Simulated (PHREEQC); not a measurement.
Part of a PHREEQC output (ion-association model, wateq4f.dat) (species under 1e-09 mol/kgw left out):

```
Initial solution 1.

-----------------------------Solution composition------------------------------

	Elements           Molality       Moles

	Cl                9.800e-03   9.800e-03
	Mg                1.600e-04   1.600e-04
	S(6)              2.460e-04   2.460e-04
	Zn                8.600e-05   8.600e-05

----------------------------Description of solution----------------------------

                                       pH  =   2.054      Charge balance
                                       pe  =   4.000
                        Activity of water  =   1.000
                 Ionic strength (mol/kgw)  =   1.056e-02
                       Mass of water (kg)  =   1.000e+00
                 Total alkalinity (eq/kg)  =  -9.800e-03
                       Temperature (°C)  =  30.00
                  Electrical balance (eq)  =   2.764e-17
 Percent error, 100*(Cat-|An|)/(Cat+|An|)  =   0.00
                               Iterations  =  10
                                  Total H  = 1.110222e+02
                                  Total O  = 5.550720e+01

----------------------------Distribution of species----------------------------

                                               Log       Log       Log    mole V
   Species          Molality    Activity  Molality  Activity     Gamma  cm³/mol

   H+              9.700e-03   8.836e-03    -2.013    -2.054    -0.041      0.00
   H2O             5.551e+01   9.997e-01     1.744    -0.000     0.000     18.09
Cl            9.800e-03
   Cl-             9.798e-03   8.791e-03    -2.009    -2.056    -0.047     (0)
   ZnCl+           1.810e-06   1.626e-06    -5.742    -5.789    -0.047     (0)
   ZnCl2           1.522e-08   1.526e-08    -7.817    -7.816     0.001     (0)
Mg            1.600e-04
   Mg+2            1.574e-04   1.049e-04    -3.803    -3.979    -0.176     (0)
   MgSO4           2.608e-06   2.614e-06    -5.584    -5.583     0.001     (0)
S(6)          2.460e-04
   SO4-2           1.422e-04   9.365e-05    -3.847    -4.028    -0.181     (0)
   HSO4-           9.994e-05   8.992e-05    -4.000    -4.046    -0.046     (0)
   MgSO4           2.608e-06   2.614e-06    -5.584    -5.583     0.001     (0)
   ZnSO4           1.258e-06   1.261e-06    -5.900    -5.899     0.001     (0)
   Zn(SO4)2-2      1.416e-09   9.244e-10    -8.849    -9.034    -0.185     (0)
Zn            8.600e-05
   Zn+2            8.292e-05   5.531e-05    -4.081    -4.257    -0.176     (0)
   ZnCl+           1.810e-06   1.626e-06    -5.742    -5.789    -0.047     (0)
   ZnSO4           1.258e-06   1.261e-06    -5.900    -5.899     0.001     (0)
   ZnCl2           1.522e-08   1.526e-08    -7.817    -7.816     0.001     (0)
   Zn(SO4)2-2      1.416e-09   9.244e-10    -8.849    -9.034    -0.185     (0)

------------------------------Saturation indices-------------------------------

  Phase               SI** log IAP   log K(303 K,   1 atm)

  Bianchite        -6.52     -8.29   -1.77  ZnSO4:6H2O
  Brucite         -16.38      0.13   16.51  Mg(OH)2
  Epsomite         -5.90     -8.01   -2.11  MgSO4:7H2O
  Goslarite        -6.37     -8.29   -1.92  ZnSO4:7H2O
  H2(g)           -12.11    -15.28   -3.17  H2
  H2O(g)           -1.38     -0.00    1.38  H2O
  O2(g)           -57.31    -60.24   -2.93  O2
  Zincite(c)      -11.03     -0.15   10.88  ZnO
  Zincosite       -11.06     -8.29    2.78  ZnSO4
  Zn(OH)2-a       -12.60     -0.15   12.45  Zn(OH)2
  Zn(OH)2-b       -11.90     -0.15   11.75  Zn(OH)2
  Zn(OH)2-c       -12.35     -0.15   12.20  Zn(OH)2
  Zn(OH)2-e       -11.65     -0.15   11.50  Zn(OH)2
  Zn(OH)2-g       -11.86     -0.15   11.71  Zn(OH)2
  Zn2(OH)2SO4     -15.94     -8.44    7.50  Zn2(OH)2SO4
  Zn2(OH)3Cl      -19.61     -4.41   15.20  Zn2(OH)3Cl
  Zn3O(SO4)2      -34.99    -16.72   18.27  ZnO:2ZnSO4
  Zn4(OH)6SO4     -37.14     -8.74   28.40  Zn4(OH)6SO4
  Zn5(OH)8Cl2     -47.47     -8.97   38.50  Zn5(OH)8Cl2
  ZnCl2           -15.19     -8.37    6.82  ZnCl2
  ZnMetal         -37.57    -12.26   25.31  Zn
  ZnO(a)          -11.46     -0.15   11.31  ZnO
  ZnSO4:H2O        -7.59     -8.29   -0.70  ZnSO4:H2O

**For a gas, SI = log10(fugacity). Fugacity = pressure * phi / 1 atm.
  For ideal gases, phi = 1.
```

### Question
What share of the Zn does its main species hold, and what mean charge does dissolved Zn carry?

### Answer
Zn+2 holds 96 % of the Zn; over all its species the charge per Zn is 1.95.

Precipitation was switched off in this run. Rows of some solids may be left out of the saturation table. The pe isn't typed and stays at its default of 4, so the indices of metals, sulfur and redox gases mean little.
